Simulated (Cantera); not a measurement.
**Thermodynamics of silicates and aluminates, feed Al₂O₃ + MgO + N₂**

Charge: 1 mol Al₂O₃, 1.5 mol MgO, 0.68 mol N₂.

These are equilibrium values from Cantera (NASA tables, ideal gas, pure condensed phases), not measurements of a reactor. Candidate condensed phases: Al, AlN, Al₂O₃, Mg, MgAl₂O₄, MgO; 20 gas species. Mutual solubility and eutectic melting of coexisting phases are not modelled. Condensed phases not in the tables: alloys, solid solutions and most ternary compounds. Rates play no part.

Stable condensed phases:

```
T in K \ P in Pa
              10      32     100     320    1000    3200   10000   32000  100000  320000 1000000
   2600        A       A       A       B       C       C       C       C       C       C       C
   2525        A       A       B       B       C       C       C       C       C       C       C
   2450        A       A       B       C       C       C       C       C       C       C       C
   2375        A       B       B       C       C       C       C       C       C       C       C
   2300        B       B       C       C       C       C       C       C       C       C       C
   2225        B       C       C       C       C       C       C       C       C       C       C
   2150        C       C       C       C       C       C       C       C       C       C       C
   2075        C       C       C       C       C       C       C       C       C       C       C
   2000        C       C       C       C       C       C       C       C       C       C       C
```

A: Al₂O₃; B: MgAl₂O₄; C: MgAl₂O₄ + MgO.
